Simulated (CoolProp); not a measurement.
The fluid at 293.15 K and 0.39 MPa expands adiabatically to 0.0292 MPa with isentropic efficiency 0.9. The same conditions are run with several fluids, on thermodynamics alone (safety and materials aside).

Model: reference Helmholtz-energy equation of state of each fluid (R152A: Outcalt 1996; CH2F2 (R32): Tillner-Roth 1997; dry air: Lemmon 2000; R1123: Akasaka 2020; C2F6 (R116): Lemmon 2006), in CoolProp. Blends and air are pseudo-pure fits.

```tsv
fluid	work (kJ/kg)	final temperature (K)	final phase	final density (kg/m³)
R152A	(withheld)	(withheld)	two-phase, vapour fraction 0.956	1.10
CH2F2 (R32)	82.6	199.8	two-phase, vapour fraction 0.955	(withheld)
dry air	138	154.7	gas	0.659
R1123	56.9	212.7	gas	1.37
C2F6 (R116)	36.2	239.6	gas	(withheld)
```

**Question.** Complete the blanks.

**Answer.** 
- R152A, work (kJ/kg): 68.9
- R152A, final temperature (K): 224.3
- CH2F2 (R32), final density (kg/m³): 0.976
- C2F6 (R116), final density (kg/m³): 2.04
